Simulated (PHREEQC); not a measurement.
Dissolve 0.54 mol Na2SO4, 0.063 mol SrCl2 and 0.19 mol NaCl per kg of water at 20 °C. Closed to the air; pH follows from the charge balance.

Model: Pitzer model, pitzer.dat, run in PHREEQC.

```json
{
  "ionic_strength": "2.00 mol/kgw",
  "activity_of_water": "0.972",
  "density": "1.078 g/cm³",
  "osmotic_coefficient": "0.732"
}
```

| species | molality | activity | log γ |
|---|---|---|---|
| Na+ | 1.27 | 0.684 | -0.269 |
| SO4-2 | 0.540 | 0.0271 | -1.299 |
| Cl- | 0.316 | 0.180 | -0.244 |
| Sr+2 | 0.0630 | 0.00510 | -1.092 |
| OH- | 2.92e-7 | 1.45e-7 | -0.304 |
| HSO4- | 2.06e-7 | 1.03e-7 | -0.300 |
| H+ | 8.56e-8 | 4.59e-8 | -0.271 |

No solid was allowed to form. Examples of supersaturated solids here: Celestite. Others may be too.
